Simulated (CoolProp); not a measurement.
A single-stage vapour-compression cycle with isopentane: evaporating at 257.15 K (dew point), condensing at 305.15 K (bubble point), superheat 8 K, subcooling 8 K, compressor efficiency 0.8, no pressure losses. Each further row changes one setting.

Model: reference Helmholtz-energy equation of state, Lemmon 2006, in CoolProp. It is a short technical equation, of lower accuracy than the large ones.

| case | cooling COP | pressure ratio | discharge temperature (K) | refrigerating effect (kJ/kg) | volumetric capacity (kJ/m³) |
|---|---|---|---|---|---|
| as stated | 3.80 | 7.11 | 316.6 | 300 | 163 |
| evaporating temperature 262.15 K | 4.42 | 5.57 | 315.4 | 307 | 209 |
| condensing temperature 300.15 K | 4.34 | 5.99 | 312.0 | 311 | 169 |
| subcooling 13 K | 3.95 | 7.11 | 316.6 | 311 | 169 |
| superheat 18 K | 3.85 | 7.11 | 326.7 | 315 | 165 |
| compressor efficiency 0.7 | 3.33 | 7.11 | 322.8 | 300 | 163 |
